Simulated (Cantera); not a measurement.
Charge: 1 mol Fe₂O₃, a varied amount of H₂S, 1.2 mol N₂, at 6900 Pa.

Equilibrium computed with Cantera from the NASA thermochemical tables; the gas is ideal and each condensed phase is pure. Candidate condensed phases: Fe, FeO, Fe(OH)₂, Fe(OH)₃, FeS, FeSO₄, FeS₂, Fe₂O₃, Fe₂(SO₄)₃, Fe₃O₄, H₂O, H₂SO₄, S; 38 gas species. Metal and sulfide melt together well below either melting point, which pure phases cannot show. Mutual solubility and eutectic melting of coexisting phases are not modelled. The tables' stoichiometric FeO is somewhat more stable than real wüstite, so its field is too wide. FeO, FeS: taken at fixed stoichiometry. Kinetics and transport are ignored.

**Question.** What condenses at these points (T in K, n(H₂S) in mol): (1475, 0.084); (1175, 0.81); (1125, 3.1); (1475, 2); (1425, 0.81); (925, 1.3); (975, 0.084); (825, 0.81)?

**Answer.** 
```
T (K)  n(H₂S) in mol  condensed phases  Fe condensed (%)
-----  -------------  ----------------  ----------------
1475           0.084             Fe₃O₄             100.0
1175            0.81       FeS + Fe₃O₄             100.0
1125             3.1               FeS             100.0
1475               2         FeO + FeS             100.0
1425            0.81         FeO + FeS             100.0
925              1.3       FeS + Fe₃O₄             100.0
975            0.084     Fe₂O₃ + Fe₃O₄             100.0
825             0.81       FeS + Fe₃O₄             100.0
```
